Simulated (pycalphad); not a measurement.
Effect of Si content in Al-Cu-Si

Source of the numbers: pycalphad with the COST 507 light-alloy database (1999); pressure 1 atm. The database dates from 1999; later assessments differ in places, in temperatures and in the compounds included. Not assessed as a whole: an extrapolation from subsystems, which can miss ternary compounds. Amounts are mole fractions of atoms.

Q: One of these alloys has its liquidus at 814 K, its solidus at 785 K, and holds fcc 0.52, ALCU_THETA 0.44, diamond (Si) 0.04 at 700 K. Which?
(A) Al-14.83Cu-0.97Si (at.%)
(B) Al-14.83Cu-0.48Si (at.%)
(C) Al-14.83Cu-1.93Si (at.%)
(D) Al-14.83Cu-3.86Si (at.%)
(E) Al-14.83Cu-1.45Si (at.%)
(F) Al-14.83Cu-2.9Si (at.%)

A: D, Al-14.83Cu-3.86Si (at.%). The others: Al-14.83Cu-0.48Si (at.%), liquidus 838, solidus 791; Al-14.83Cu-0.97Si (at.%), liquidus 834, solidus 785; Al-14.83Cu-1.45Si (at.%), liquidus 831, solidus 785; Al-14.83Cu-1.93Si (at.%), liquidus 828, solidus 785; Al-14.83Cu-2.9Si (at.%), liquidus 821, solidus 785

Database names, with the compositions (at.%) that they take in these runs: ALCU_THETA: Al 67 Cu 32.
